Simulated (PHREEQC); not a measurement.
A solution holds 0.037 mol Cu(NO3)2, 0.019 mol H2SO4 and 0.0046 mol Na2SO4 per kg of water, at 85 °C. Closed to the air; pH follows from the charge balance.

All values are PHREEQC results (ion-association model, wateq4f.dat), not measurements.

**Question.** Give the saturation index SI = log(IAP/K) of Tenorite (CuO), Cu(OH)2 (Cu(OH)2), before anything precipitates. Which could form?

**Answer.** Tenorite -4.24; Cu(OH)2 -5.26. All of them are undersaturated. (pH 1.74.)

At this temperature some constants are extrapolated from 25 °C, and those without enthalpy data are left unchanged.
